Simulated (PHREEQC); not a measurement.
# Nickel, zinc or cadmium bath

Consider water at 25 °C with 0.0019 mol/kgw NiSO4, 0.75 mol/kgw NaOH and 0.0017 mol/kgw H2SO4. Closed to the air; pH follows from the charge balance.

All values are PHREEQC results (ion-association model, wateq4f.dat), not measurements.

Give the saturation index SI = log(IAP/K) of Mirabilite (Na2SO4:10H2O), Ni(OH)2 (Ni(OH)2), before anything precipitates. Which could form?

Mirabilite -2.98; Ni(OH)2 +2.71. Supersaturated: Ni(OH)2. (pH 13.66.)

The ionic strength is past about 0.7 mol/kgw, beyond the range of this activity model, so the values are rough.
